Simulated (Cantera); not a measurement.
A freely propagating, adiabatic, planar premixed flame of C₂H₆ : O₂ : N₂ = 1 : 4.93 : 18.5 (molar parts), equivalence ratio 0.71, unburnt at 325 K and 9.90 bar; mixture-averaged transport, grid criteria slope 0.08 and curve 0.16, no radiation.

Cantera simulation using GRI-Mech 3.0 (53 species, 325 reactions); the numbers are that mechanism's predictions, not measurements. Burning velocities carry a grid error of a few per cent, more on coarse grids.

Problem. Predict: laminar burning velocity; thermal thickness; peak x(CH₂CO); peak x(CH₃); peak x(CH₂O).

Solution. 
| Item | Result |
|---|---|
| laminar burning velocity | 12.3 cm/s |
| thermal thickness | 0.105 mm |
| peak x(CH₂CO) | 0.00101 |
| peak x(CH₃) | 0.000229 |
| peak x(CH₂O) | 0.000774 |
